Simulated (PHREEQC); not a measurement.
PHREEQC input (ion-association model, phreeqc.dat):

```
SOLUTION 1
  temp 20
  units mol/kgw
  pH 7 charge
  P 0.056
  K 0.056
  Cl 0.13
END
```

Output (species under 1e-10 mol/kgw left out):

```
Initial solution 1.

-----------------------------Solution composition------------------------------

	Elements           Molality       Moles

	Cl                1.300e-01   1.300e-01
	K                 5.600e-02   5.600e-02
	P                 5.600e-02   5.600e-02

----------------------------Description of solution----------------------------

                                       pH  =   1.180      Charge balance
                                       pe  =   4.000
    Specific Conductance (µS/cm,  20°C)  = 30893
                        Density (g/cm³)  =   1.00510
                               Volume (L)  =   1.00722
                        Activity of water  =   0.995
                 Ionic strength (mol/kgw)  =   1.371e-01
                       Mass of water (kg)  =   1.000e+00
                 Total alkalinity (eq/kg)  =  -1.300e-01
                       Temperature (°C)  =  20.00
                  Electrical balance (eq)  =  -1.388e-12
 Percent error, 100*(Cat-|An|)/(Cat+|An|)  =  -0.00
                               Iterations  =  11
                                  Total H  = 1.112544e+02
                                  Total O  = 5.573022e+01

----------------------------Distribution of species----------------------------

                                               Log       Log       Log    mole V
   Species          Molality    Activity  Molality  Activity     Gamma  cm³/mol

   H+              8.115e-02   6.603e-02    -1.091    -1.180    -0.090      0.00
   H2O             5.551e+01   9.945e-01     1.744    -0.002     0.000     18.05
Cl            1.300e-01
   Cl-             1.300e-01   9.688e-02    -0.886    -1.014    -0.128     18.21
K             5.600e-02
   K+              5.600e-02   4.157e-02    -1.252    -1.381    -0.129      9.11
   KHPO4-          5.296e-10   4.081e-10    -9.276    -9.389    -0.113     38.94
P             5.600e-02
   H3PO4           4.885e-02   5.042e-02    -1.311    -1.297     0.014     47.12
   H2PO4-          7.150e-03   5.510e-03    -2.146    -2.259    -0.113     33.77
   HPO4-2          1.473e-08   5.035e-09    -7.832    -8.298    -0.466      8.07
   KHPO4-          5.296e-10   4.081e-10    -9.276    -9.389    -0.113     38.94

------------------------------Saturation indices-------------------------------

  Phase               SI** log IAP   log K(293 K,   1 atm)

  H2(g)           -10.40    -13.49   -3.09  H2
  H2O(g)           -1.64     -0.00    1.63  H2O
  O2(g)           -64.19    -67.05   -2.85  O2
  Sylvite          -3.27     -2.39    0.87  KCl

**For a gas, SI = log10(fugacity). Fugacity = pressure * phi / 1 atm.
  For ideal gases, phi = 1.
```

This is a speciation only: nothing precipitates in the calculation. Rows of some solids may be left out of the saturation table. The pe isn't typed and stays at its default of 4, so the indices of metals, sulfur and redox gases mean little.
